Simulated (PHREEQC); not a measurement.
## Spent oxide etchant

Solution (25 °C): 0.35 mol/kgw HF, 0.099 mol/kgw (NH4)2SiF6, 0.02 mol/kgw H3PO4 and 0.047 mol/kgw H2SO4. It is in equilibrium with CO2 at log p = -1 (atm). Otherwise closed; pH follows from the charge balance.

The numbers come from PHREEQC with the ion-association model, phreeqc.dat.

Each row changes one thing in this solution. No solid was allowed to form.

```tsv
case	pH	ionic strength (mol/kgw)	HF (mol/kgw)	NH4+ (mol/kgw)	HSO4- (mol/kgw)	SO4-2 (mol/kgw)	SI of Quartz (SiO2)
as made	1.19	0.387	0.330	0.192	0.0267	0.0138	-8.52
temperature from 25 to 90 °C	1.33	0.363	0.341	0.196	[?]	0.00560	-4.19
temperature from 25 to 10 °C	[?]	0.393	0.328	0.191	0.0239	0.0155	[?]
H3PO4 left out	1.21	0.385	0.330	0.191	0.0264	0.0140	-8.53
diluted 10-fold with water	2.00	0.0438	[?]	0.0195	[?]	0.00280	-4.50
```

Question: What belongs in the gaps?

Answer: 
- temperature from 25 to 90 °C, HSO4- (mol/kgw): 0.0391
- temperature from 25 to 10 °C, pH: 1.17
- temperature from 25 to 10 °C, SI of Quartz (SiO2): -9.52
- diluted 10-fold with water, HF (mol/kgw): 0.0318
- diluted 10-fold with water, HSO4- (mol/kgw): 0.00157

Complexes and solids missing from the database can't appear. At this temperature some constants are extrapolated from 25 °C, and those without enthalpy data are left unchanged. SiF6-2 is the database's only silicon fluoride.
